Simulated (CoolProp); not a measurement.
The fluid at 285.12 K and 0.283 MPa (liquid) is heated at constant pressure to 356.2 K. The same conditions are run with several fluids, on thermodynamics alone (safety and materials aside).

Model: reference Helmholtz-energy equation of state of each fluid (R1234ze(Z): Akasaka 2019; neopentane: Lemmon 2006; diethyl ether: Thol 2014; R113: Marx 1992; n-decane: Lemmon 2006), in CoolProp.

```tsv
fluid	heat (kJ/kg)	final phase	final density (kg/m³)
R1234ze(Z)	274	gas	…
neopentane	438	gas	7.33
diethyl ether	490	gas	…
R113	…	gas	19.6
n-decane	162	liquid	…
```

Task: What belongs in the gaps?

Result: 
- R1234ze(Z), final density (kg/m³): 11.6
- diethyl ether, final density (kg/m³): 7.65
- R113, heat (kJ/kg): 199
- n-decane, final density (kg/m³): 681
